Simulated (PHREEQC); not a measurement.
A solution holds 26 mmol/kgw HF, 0.081 mmol/kgw NaHS and 110 mmol/kgw H2SiF6, at 25 °C. Closed to the air; pH follows from the charge balance.

Equilibrium calculation in PHREEQC: ion-association model, phreeqc.dat.

Q: Give the saturation index SI = log(IAP/K) of SiO2(a) (SiO2), Quartz (SiO2), Chalcedony (SiO2), before anything precipitates. Which could form?

A: SiO2(a) -2.19; Quartz -0.92; Chalcedony -1.35. All of them are undersaturated. (pH 0.77.)

SiF6-2 is the database's only silicon fluoride.
